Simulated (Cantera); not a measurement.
Input (Python, Cantera):

```python
import numpy as np
import cantera as ct

gas = ct.Solution("gri30.yaml")
gas.TPX = 925, 1000000, {'C2H6': 0.011, 'O2': 0.0064, 'N2': 1}
inlet = ct.Reservoir(gas, clone=True)

reactor = ct.IdealGasConstPressureReactor(gas, energy="off", clone=False)
exhaust = ct.Reservoir(gas, clone=True)
tau = [1.4, 0.85, 0.5, 0.29, 0.17, 0.099, 0.058, 0.034, 0.02, 0.012, 0.0068][0]
for a, b in ((inlet, reactor), (reactor, exhaust)):
    ct.MassFlowController(a, b, mdot=lambda t: reactor.mass / tau)
net = ct.ReactorNet([reactor])
show = ['C2H6', 'O2', 'CH3', 'CH2O', 'CO', 'C2H4']

rows = []
print(f"{'tau/s':>10s}{'T/K':>9s}" + "".join(f"{s:>11s}" for s in show))
for tau in [1.4, 0.85, 0.5, 0.29, 0.17, 0.099, 0.058, 0.034, 0.02, 0.012, 0.0068]:
    net.initial_time = 0.0
    net.advance(30 * tau)
    before = gas.X
    net.advance(40 * tau)
    drift = np.max(np.abs(gas.X - before) / (gas.X + 1e-9))
    rows.append([gas.T, *gas[show].X, drift])
    print(f"{tau:10.3e}{gas.T:9.1f}" + "".join(f"{x:11.3e}" for x in gas[show].X))
```

Output:

```
     tau/s      T/K       C2H6         O2        CH3       CH2O         CO       C2H4
 1.400e+00    925.0  3.657e-03  1.456e-04  1.210e-07  1.482e-04  3.248e-03  4.307e-03
 8.500e-01    925.0  3.841e-03  1.963e-04  1.419e-07  1.731e-04  3.209e-03  4.262e-03
 5.000e-01    925.0  4.043e-03  2.754e-04  1.611e-07  1.970e-04  3.097e-03  4.239e-03
 2.900e-01    925.0  4.260e-03  4.059e-04  1.700e-07  2.126e-04  2.879e-03  4.257e-03
 1.700e-01    925.0  4.508e-03  6.511e-04  1.512e-07  2.062e-04  2.500e-03  4.339e-03
 9.900e-02    925.0  1.081e-02  6.290e-03  1.674e-10  6.011e-09  5.541e-11  2.021e-07
 5.800e-02    925.0  1.081e-02  6.290e-03  1.721e-10  2.357e-09  9.391e-12  7.478e-08
 3.400e-02    925.0  1.081e-02  6.291e-03  1.749e-10  9.241e-10  1.683e-12  3.376e-08
 2.000e-02    925.0  1.081e-02  6.291e-03  1.761e-10  3.722e-10  3.309e-13  1.754e-08
 1.200e-02    925.0  1.081e-02  6.291e-03  1.759e-10  1.611e-10  7.589e-14  9.939e-09
 6.800e-03    925.0  1.081e-02  6.291e-03  1.742e-10  6.728e-11  1.648e-14  5.422e-09
```

Computed with Cantera and GRI-Mech 3.0 (53 species, 325 reactions). GRI-Mech 3.0 stops at C3 and has no aromatics, soot or wall deposition, so with more carbon than oxygen in the feed, carbon stays in small species such as C2H2 where larger ones or solid carbon would form.
